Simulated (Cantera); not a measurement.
Carbothermic reduction: Cu2O + CO + N2 + C

A closed system holds: 1 mol Cu2O, 9.7 mol CO, 1.1 mol N2, 0.94 mol C, equilibrated at 0.100 bar.

Equilibrium computed with Cantera from the NASA thermochemical tables; the gas is ideal and each condensed phase is pure. Candidate condensed phases: C, Cu, CuO, Cu2O; 27 gas species. Equilibrium is a limit: real reactors are often held back by kinetics, nucleation or transport.

```
T (K)   x CO    x N2      x Cu    x CO2     x Cu2      x NO       x O  n Cu(s)  n Cu(l)
-----  -----  ------  --------  -------  --------  --------  --------  -------  -------
1273   0.901  0.0937   8.24e-7  0.00511  5.17e-11    <1e-12    <1e-12     2.00        0
1348   0.901  0.0937   4.68e-6  0.00511  6.03e-10  2.79e-12    <1e-12     2.00        0
1423   0.901  0.0937   2.09e-5  0.00511   4.84e-9  1.61e-11    <1e-12        0     2.00
1498   0.901  0.0937   7.95e-5  0.00511   3.08e-8  7.77e-11  1.06e-12        0     2.00
1573   0.901  0.0937  0.000265  0.00511   1.63e-7  3.22e-10  8.23e-12        0     2.00
1648   0.900  0.0936  0.000790  0.00511   7.34e-7   1.17e-9  5.28e-11        0     1.99
1723   0.899  0.0935   0.00213  0.00510   2.88e-6   3.81e-9  2.88e-10        0     1.97
1798   0.896  0.0932   0.00529  0.00508   1.01e-5   1.12e-8   1.36e-9        0     1.94
1873   0.890  0.0926    0.0122  0.00505   3.16e-5   3.01e-8   5.70e-9        0     1.85
```
x: gas mole fraction; n: condensed amount in mol.

From 1273 K to 1348 K the condensed part is Cu(s). From 1423 K to 1873 K the condensed part is Cu(l). The main Cu-bearing gas is Cu throughout.
